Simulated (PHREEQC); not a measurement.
PHREEQC input (ion-association model, wateq4f.dat):

```
SOLUTION_MASTER_SPECIES
  An  An-  0  An  62.0  # stands for a non-complexing anion
SOLUTION_SPECIES
  An- = An-
    -log_k 0
    -gamma 3.0 0
PHASES
  Fix_H+
    H+ = H+
    -log_k 0
SOLUTION 1
  temp 25
  units mmol/kgw
  pH 7 charge
  Cl 0.46
  Cd 0.23
  S(6) 0.00073
  Ag 0.00066
  Zn 0.0004
  Na 50
  An 50
END
SELECTED_OUTPUT 1
  -reset false
  -pH true
  -pe true
  -ionic_strength true
  -water true
  -totals Ag Cd Cl Na S Zn S(-2) S(6)
  -molalities Hfo_wOH Hfo_wOH2+ Hfo_wO- Hfo_sOH Hfo_sOH2+ Hfo_sO- Hfo_sOAg Hfo_wOAg Hfo_sOCd+ Hfo_wOCd+
    Hfo_sOZn+ Hfo_wOZn+ Hfo_wSO4- Hfo_wOHSO4-2
  -saturation_indices Zincite(c) Zn4(OH)6SO4 Zn5(OH)8Cl2 Cd(OH)2 CdOHCl Cerargyrite Ag2O Ag2SO4 Halite Mirabilite
    Goslarite
USER_PUNCH 1
  -headings sigma psi
  10 PUNCH EDL("sigma", "Hfo"), EDL("psi", "Hfo")
PRINT
  -reset false
USE solution 1
SURFACE 1
  Hfo_wOH 0.000220225 600 0.098
  Hfo_sOH 5.50562e-06
EQUILIBRIUM_PHASES 1
  Fix_H+ -3 HAn 10
    -force_equality true
  O2(g) -0.68 10
END
# ... the last block is repeated for the other 16 points of pH, with NaOH or the acid as the point needs
```

Selected output (columns that matter, 17 of 17 rows; pH added in front):

```
pH	mu	Ag	Cd	Na	S	Zn	si_Zincite(c)	si_Zn4(OH)6SO4	si_Zn5(OH)8Cl2	si_Cd(OH)2	si_CdOHCl	si_Cerargyrite	si_Ag2O	si_Halite
3	0.051964	6.6e-07	0.00023	0.05	5.3348e-09	4e-07	-11.86	-45.967	-54.968	-11.645	-7.9473	-0.1492	-19.513	-6.4016
3.38	0.051275	6.5999e-07	0.00023	0.05	5.7548e-09	4e-07	-11.098	-43.635	-51.919	-10.883	-7.5652	-0.1487	-18.753	-6.4007
3.75	0.050987	6.5997e-07	0.00023	0.05	7.1487e-09	3.9999e-07	-10.358	-41.312	-48.956	-10.143	-7.1943	-0.1485	-18.013	-6.4003
4.12	0.050857	6.5989e-07	0.00022999	0.05	1.0433e-08	3.9993e-07	-9.6175	-38.925	-45.994	-9.4025	-6.824	-0.1484	-17.273	-6.4002
4.5	0.050792	6.5961e-07	0.00022994	0.05	1.8242e-08	3.9964e-07	-8.8577	-36.402	-42.955	-8.6424	-6.4438	-0.1486	-16.514	-6.4001
4.88	0.050757	6.5881e-07	0.00022974	0.05	3.6965e-08	3.9837e-07	-8.099	-33.82	-39.922	-7.8827	-6.0641	-0.1491	-15.755	-6.4
5.25	0.050734	6.5709e-07	0.00022902	0.05	8.0449e-08	3.9378e-07	-7.364	-31.282	-36.987	-7.144	-5.6954	-0.1502	-15.017	-6.4
5.62	0.050714	6.5508e-07	0.00022729	0.05	1.7543e-07	3.8286e-07	-6.6363	-28.772	-34.088	-6.4073	-5.3286	-0.1515	-14.28	-6.3999
6	0.050698	6.5499e-07	0.00022522	0.05	3.4677e-07	3.6865e-07	-5.8928	-26.262	-31.131	-5.6512	-4.9525	-0.1515	-13.52	-6.3999
6.38	0.050683	6.5616e-07	0.00022313	0.05	5.3949e-07	3.4759e-07	-5.1588	-23.894	-28.22	-4.8953	-4.5765	-0.1507	-12.758	-6.3998
6.75	0.050662	6.565e-07	0.00021783	0.05	6.5485e-07	2.9268e-07	-4.4944	-21.892	-25.638	-4.1657	-4.2169	-0.1504	-12.018	-6.3997
7.12	0.050646	6.5519e-07	0.00020327	0.05003	6.9838e-07	1.9723e-07	-3.9282	-20.339	-23.547	-3.4559	-3.8768	-0.1511	-11.28	-6.3992
7.5	0.050624	6.52e-07	0.00017894	0.050083	7.1306e-07	1.1968e-07	-3.3923	-18.946	-21.626	-2.7517	-3.5521	-0.1529	-10.524	-6.3983
7.88	0.0506	6.4763e-07	0.00015378	0.050135	7.2035e-07	8.0791e-08	-2.8264	-17.437	-19.556	-2.0584	-3.2384	-0.1556	-9.7704	-6.3974
8.25	0.050582	6.4342e-07	0.00013434	0.050177	7.2496e-07	6.913e-08	-2.2344	-15.806	-17.335	-1.3794	-2.929	-0.1582	-9.0364	-6.3967
8.62	0.050572	6.4016e-07	0.00012174	0.050207	7.2761e-07	9.0228e-08	-1.6267	-14.113	-15.036	-0.6875	-2.6071	-0.1604	-8.301	-6.3963
9	0.050569	6.379e-07	0.00011472	0.050232	7.2896e-07	1.8086e-07	-1.0841	-12.702	-13.084	0.0335	-2.2663	-0.1622	-7.5442	-6.3963
```

The oxide is taken as insoluble; below pH 4 it would dissolve.
